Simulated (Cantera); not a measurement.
## Adiabatic ignition

An adiabatic, constant-pressure homogeneous reactor starts with 9.51 % C2H4, 19.0 % O2, 71.5 % N2, equivalence ratio 1.5, at 1625 K and 2600000 Pa.

Computed with Cantera and GRI-Mech 3.0 (53 species, 325 reactions). GRI-Mech 3.0 was tuned for natural gas; its chemistry of ethylene as a main component is partial and can be far from experiment. The pressure lies above the range GRI-Mech 3.0 was tuned for (to about 10 atm). Above 3000 K some thermodynamic fits are extrapolated.

```json
[
 {"t (s)": "2.00e-6", "T (K)": "3024", "x C2H4": "<1e-12", "x O2": "0.00352", "x H2O2": "7.01e-7", "x CH2O": "5.62e-8", "x CH2": "8.37e-11", "x CH2CO": "2.18e-12", "x C2H2": "1.08e-12"},
 {"t (s)": "5.73e-6", "T (K)": "3156", "x C2H4": "<1e-12", "x O2": "0.00135", "x H2O2": "4.66e-7", "x CH2O": "6.34e-8", "x CH2": "4.79e-11", "x CH2CO": "<1e-12", "x C2H2": "<1e-12"},
 {"t (s)": "1.64e-5", "T (K)": "3152", "x C2H4": "<1e-12", "x O2": "0.00124", "x H2O2": "4.42e-7", "x CH2O": "6.44e-8", "x CH2": "4.89e-11", "x CH2CO": "<1e-12", "x C2H2": "<1e-12"},
 {"t (s)": "4.70e-5", "T (K)": "3145", "x C2H4": "<1e-12", "x O2": "0.00115", "x H2O2": "4.22e-7", "x CH2O": "6.54e-8", "x CH2": "4.93e-11", "x CH2CO": "<1e-12", "x C2H2": "<1e-12"},
 {"t (s)": "0.000135", "T (K)": "3144", "x C2H4": "<1e-12", "x O2": "0.00114", "x H2O2": "4.18e-7", "x CH2O": "6.55e-8", "x CH2": "4.93e-11", "x CH2CO": "<1e-12", "x C2H2": "<1e-12"},
 {"t (s)": "0.000385", "T (K)": "3144", "x C2H4": "<1e-12", "x O2": "0.00114", "x H2O2": "4.18e-7", "x CH2O": "6.55e-8", "x CH2": "4.93e-11", "x CH2CO": "<1e-12", "x C2H2": "<1e-12"},
 {"t (s)": "0.00110", "T (K)": "3144", "x C2H4": "<1e-12", "x O2": "0.00114", "x H2O2": "4.18e-7", "x CH2O": "6.55e-8", "x CH2": "4.93e-11", "x CH2CO": "<1e-12", "x C2H2": "<1e-12"},
 {"t (s)": "0.00316", "T (K)": "3144", "x C2H4": "<1e-12", "x O2": "0.00114", "x H2O2": "4.18e-7", "x CH2O": "6.55e-8", "x CH2": "4.93e-11", "x CH2CO": "<1e-12", "x C2H2": "<1e-12"},
 {"t (s)": "0.00906", "T (K)": "3144", "x C2H4": "<1e-12", "x O2": "0.00114", "x H2O2": "4.18e-7", "x CH2O": "6.55e-8", "x CH2": "4.93e-11", "x CH2CO": "<1e-12", "x C2H2": "<1e-12"},
 {"t (s)": "0.0259", "T (K)": "3144", "x C2H4": "<1e-12", "x O2": "0.00114", "x H2O2": "4.18e-7", "x CH2O": "6.55e-8", "x CH2": "4.93e-11", "x CH2CO": "<1e-12", "x C2H2": "<1e-12"},
 {"t (s)": "0.0743", "T (K)": "3144", "x C2H4": "<1e-12", "x O2": "0.00114", "x H2O2": "4.18e-7", "x CH2O": "6.55e-8", "x CH2": "4.93e-11", "x CH2CO": "<1e-12", "x C2H2": "<1e-12"},
 {"t (s)": "0.213", "T (K)": "3144", "x C2H4": "<1e-12", "x O2": "0.00114", "x H2O2": "4.18e-7", "x CH2O": "6.55e-8", "x CH2": "4.93e-11", "x CH2CO": "<1e-12", "x C2H2": "<1e-12"},
 {"t (s)": "0.610", "T (K)": "3144", "x C2H4": "<1e-12", "x O2": "0.00114", "x H2O2": "4.18e-7", "x CH2O": "6.55e-8", "x CH2": "4.93e-11", "x CH2CO": "<1e-12", "x C2H2": "<1e-12"},
 {"t (s)": "1.75", "T (K)": "3144", "x C2H4": "<1e-12", "x O2": "0.00114", "x H2O2": "4.18e-7", "x CH2O": "6.55e-8", "x CH2": "4.93e-11", "x CH2CO": "<1e-12", "x C2H2": "<1e-12"},
 {"t (s)": "5.00", "T (K)": "3144", "x C2H4": "<1e-12", "x O2": "0.00114", "x H2O2": "4.18e-7", "x CH2O": "6.55e-8", "x CH2": "4.93e-11", "x CH2CO": "<1e-12", "x C2H2": "<1e-12"}
]
```
x: mole fraction; the columns are a selection and need not sum to one.

| Item | Result |
|---|---|
| time of steepest temperature rise | 1.50 µs |
| temperature at 5.00 s | 3144 K |
| equilibrium temperature | 3144 K |
| x(C2H4) at 5.00 s | <1e-12 (gas-phase equilibrium <1e-12) |
| x(O2) at 5.00 s | 0.00114 (gas-phase equilibrium 0.00114) |
| x(H2O2) at 5.00 s | 4.18e-7 (gas-phase equilibrium 4.18e-7) |
